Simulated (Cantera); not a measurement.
Mixture: C₂H₄ : O₂ : N₂ = 1 : 7.5 : 28.2 (molar parts), equivalence ratio 0.40, at 0.600 bar, adiabatic and at constant volume. Ignition delay is the time to a rise of 400 K.

Detailed kinetics in Cantera: GRI-Mech 3.0 (53 species, 325 reactions). GRI-Mech 3.0 was tuned for natural gas; its chemistry of ethylene as a main component is partial and can be far from experiment.

Question: What does this change do: pressure from 0.600 bar to 11.0 bar?

Answer: 
```
quantity                                               before       after
--------------------------------------------------  ---------  ----------
delay at 1150 K                                      0.809 ms     3.40 ms
delay at 1225 K                                      0.327 ms    0.570 ms
delay at 1300 K                                      0.187 ms    0.113 ms
delay at 1375 K                                      0.123 ms     27.3 µs
delay at 1450 K                                       86.9 µs     10.8 µs
delay at 1525 K                                       64.5 µs     6.04 µs
delay at 1600 K                                       49.6 µs     3.96 µs
apparent activation energy between 1450 and 1600 K  72 kJ/mol  130 kJ/mol
```

Question: What does this change do: C2H4 1 to 2.3 parts?

Answer: 
```csv
quantity,before,after
delay at 1150 K,0.809 ms,1.17 ms
delay at 1225 K,0.327 ms,0.296 ms
delay at 1300 K,0.187 ms,0.147 ms
delay at 1375 K,0.123 ms,90.6 µs
delay at 1450 K,86.9 µs,62.1 µs
delay at 1525 K,64.5 µs,45.2 µs
delay at 1600 K,49.6 µs,34.4 µs
apparent activation energy between 1450 and 1600 K,72 kJ/mol,76 kJ/mol
```
